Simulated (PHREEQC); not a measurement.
PHREEQC input (ion-association model, wateq4f.dat):

```
SOLUTION 1
  temp 25
  units mmol/kgw
  pH 7 charge
  K 14.66
  N(5) 0.66
  S(6) 0.15
  Cu(2) 0.15
END
```

Output (species under 1e-08 mol/kgw left out):

```
Initial solution 1.

-----------------------------Solution composition------------------------------

	Elements           Molality       Moles

	Cu(2)             1.500e-04   1.500e-04
	K                 1.466e-02   1.466e-02
	N(5)              6.600e-04   6.600e-04
	S(6)              1.500e-04   1.500e-04

----------------------------Description of solution----------------------------

                                       pH  =  12.081      Charge balance
                                       pe  =   4.000
                        Activity of water  =   1.000
                 Ionic strength (mol/kgw)  =   1.480e-02
                       Mass of water (kg)  =   1.000e+00
                 Total alkalinity (eq/kg)  =   1.400e-02
                       Temperature (°C)  =  25.00
                  Electrical balance (eq)  =   8.782e-18
 Percent error, 100*(Cat-|An|)/(Cat+|An|)  =   0.00
                               Iterations  =  11
                                  Total H  = 1.110264e+02
                                  Total O  = 5.552280e+01

----------------------------Distribution of species----------------------------

                                               Log       Log       Log    mole V
   Species          Molality    Activity  Molality  Activity     Gamma  cm³/mol

   OH-             1.368e-02   1.207e-02    -1.864    -1.918    -0.054     (0)
   H2O             5.551e+01   9.995e-01     1.744    -0.000     0.000     18.07
Cu(2)         1.500e-04
   Cu(OH)2         1.350e-04   1.355e-04    -3.870    -3.868     0.001     (0)
   Cu(OH)3-        1.112e-05   9.842e-06    -4.954    -5.007    -0.053     (0)
   Cu(OH)4-2       3.859e-06   2.368e-06    -5.413    -5.626    -0.212     (0)
K             1.466e-02
   K+              1.465e-02   1.293e-02    -1.834    -1.888    -0.054     (0)
   KSO4-           8.941e-06   7.950e-06    -5.049    -5.100    -0.051     (0)
N(5)          6.600e-04
   NO3-            6.600e-04   5.810e-04    -3.180    -3.236    -0.055     (0)
S(6)          1.500e-04
   SO4-2           1.411e-04   8.749e-05    -3.851    -4.058    -0.207     (0)
   KSO4-           8.941e-06   7.950e-06    -5.049    -5.100    -0.051     (0)

------------------------------Saturation indices-------------------------------

  Phase               SI** log IAP   log K(298 K,   1 atm)

  Antlerite        -7.07      1.22    8.29  Cu3(OH)4SO4
  Brochantite      -4.31     11.03   15.34  Cu4(OH)6SO4
  Chalcanthite    -15.77    -18.41   -2.64  CuSO4:5H2O
  Cu(OH)2           1.17      9.81    8.64  Cu(OH)2
  Cu2(OH)3NO3      -4.93      4.31    9.24  Cu2(OH)3NO3
  CuOCuSO4        -20.13     -8.60   11.53  CuO:CuSO4
  CuSO4           -21.42    -18.41    3.01  CuSO4
  H2(g)           -32.16    -35.31   -3.15  H2
  H2O(g)           -1.51     -0.00    1.51  H2O
  Langite          -5.76     11.03   16.79  Cu4(OH)6SO4:H2O
  O2(g)           -18.86    -21.75   -2.89  O2
  Tenorite          2.19      9.81    7.62  CuO

**For a gas, SI = log10(fugacity). Fugacity = pressure * phi / 1 atm.
  For ideal gases, phi = 1.
```

This is a speciation only: nothing precipitates in the calculation. Examples of supersaturated solids here: Cu(OH)2, Tenorite (slow to form). Others may be too. Complexes and solids missing from the database can't appear. The database's constant for dissolved Cu(OH)2 is higher than later reviews accept. Rows of some solids may be left out of the saturation table. The pe isn't typed and stays at its default of 4, so the indices of metals, sulfur and redox gases mean little.
